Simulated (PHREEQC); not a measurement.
Part of a PHREEQC output (ion-association model, phreeqc.dat) (species under 1e-09 mol/kgw left out):

```
Initial solution 1.

-----------------------------Solution composition------------------------------

	Elements           Molality       Moles

	Cu(2)             1.500e-03   1.500e-03
	N(5)              2.700e-02   2.700e-02
	Na                1.200e-02   1.200e-02
	S(6)              7.500e-03   7.500e-03

----------------------------Description of solution----------------------------

                                       pH  =   1.717      Charge balance
                                       pe  =   4.000
    Specific Conductance (µS/cm,  46°C)  = 14749
                        Density (g/cm³)  =   0.99153
                               Volume (L)  =   1.01136
                        Activity of water  =   0.999
                 Ionic strength (mol/kgw)  =   4.086e-02
                       Mass of water (kg)  =   1.000e+00
                 Total alkalinity (eq/kg)  =  -2.700e-02
                       Temperature (°C)  =  46.00
                  Electrical balance (eq)  =  -6.592e-13
 Percent error, 100*(Cat-|An|)/(Cat+|An|)  =  -0.00
                               Iterations  =   9
                                  Total H  = 1.110394e+02
                                  Total O  = 5.561722e+01

----------------------------Distribution of species----------------------------

                                               Log       Log       Log    mole V
   Species          Molality    Activity  Molality  Activity     Gamma  cm³/mol

   H+              2.239e-02   1.920e-02    -1.650    -1.717    -0.067      0.00
   H2O             5.551e+01   9.988e-01     1.744    -0.001     0.000     18.20
Cu(2)         1.500e-03
   Cu+2            1.313e-03   6.493e-04    -2.882    -3.188    -0.306    -26.47
   CuSO4           1.874e-04   1.892e-04    -3.727    -3.723     0.004     15.10
N(5)          2.700e-02
   NO3-            2.700e-02   2.199e-02    -1.569    -1.658    -0.089     31.16
Na            1.200e-02
   Na+             1.192e-02   9.893e-03    -1.924    -2.005    -0.081     -0.41
   NaSO4-          8.386e-05   6.996e-05    -4.076    -4.155    -0.079     14.24
S(6)          7.500e-03
   HSO4-           4.609e-03   3.810e-03    -2.336    -2.419    -0.083     41.37
   SO4-2           2.620e-03   1.246e-03    -2.582    -2.904    -0.323     16.78
   CuSO4           1.874e-04   1.892e-04    -3.727    -3.723     0.004     15.10
   NaSO4-          8.386e-05   6.996e-05    -4.076    -4.155    -0.079     14.24

------------------------------Saturation indices-------------------------------

  Phase               SI** log IAP   log K(319 K,   1 atm)

  H2(g)           -11.53    -14.67   -3.13  H2
  H2O(g)           -1.00     -0.00    1.00  H2O
  O2(g)           -53.70    -56.71   -3.01  O2

**For a gas, SI = log10(fugacity). Fugacity = pressure * phi / 1 atm.
  For ideal gases, phi = 1.
```

Task: What share of the S does its main species hold, and what mean charge does dissolved S carry?

Result: HSO4- holds 61 % of the S; over all its species the charge per S is -1.32.

Precipitation was switched off in this run. Complexes and solids missing from the database can't appear. At this temperature some constants are extrapolated from 25 °C, and those without enthalpy data are left unchanged. Rows of some solids may be left out of the saturation table. The pe isn't typed and stays at its default of 4, so the indices of metals, sulfur and redox gases mean little. Solids whose constants lack an enthalpy keep their 25 °C log K in the table.
